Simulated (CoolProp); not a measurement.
A single-stage vapour-compression cycle with R1234yf: evaporating at 203.15 K (dew point), condensing at 264.15 K (bubble point), superheat 10 K, subcooling 8 K, compressor efficiency 0.9, no pressure losses. Each further row changes one setting.

Computed with CoolProp (reference Helmholtz-energy equation of state, Lemmon 2022).

```csv
case,cooling COP,pressure ratio,discharge temperature (K),refrigerating effect (kJ/kg),volumetric capacity (kJ/m³)
as stated,2.44,20.7,292.0,145,105
evaporating temperature 208.15 K,2.80,14.9,288.9,148,146
condensing temperature 259.15 K,2.74,17.2,?,151,109
subcooling 13 K,2.55,20.7,292.0,151,109
superheat 20 K,2.46,20.7,302.8,?,105
compressor efficiency 0.8,?,20.7,300.0,145,105
```

Q: Some entries are withheld; supply them.

A: 
- condensing temperature 259.15 K, discharge temperature (K): 286.7
- superheat 20 K, refrigerating effect (kJ/kg): 152
- compressor efficiency 0.8, cooling COP: 2.17
